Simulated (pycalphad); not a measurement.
All values are pycalphad results on the COST 507 light-alloy database (1999) (1 atm), not direct measurements. The data set is of 1999 and partly superseded. Phase fractions are per mole of atoms. Diffusion is slow at the low end, where real alloys seldom reach equilibrium.

### Question
Give the equilibrium state of Hf-0.01883B (wt.%) at 1150 K.

### Answer
```
T = 1150.00 K, P = 101325 Pa, N = 1 mol of atoms
G = -69500 J/mol, H = 24097 J/mol, S = 81.39 J/(mol K)  (SER reference)
chemical potentials (J/mol): Hf -69177, B -173394
phase             fraction      x(Hf)       x(B)
HCP_A3              0.9950     0.9994   0.000585
BM                  0.0050     0.5000     0.5000
```

### Question
Give the equilibrium state of Hf-0.01883B (wt.%) at 2450 K.

### Answer
bcc, fraction 0.946, with 0.01 B wt.%; liquid, fraction 0.054, with 0.19 B wt.%.

Database names, with the compositions (at.%) that they take in these runs: BM: Hf 50 B 50. HCP_A3 is hcp.
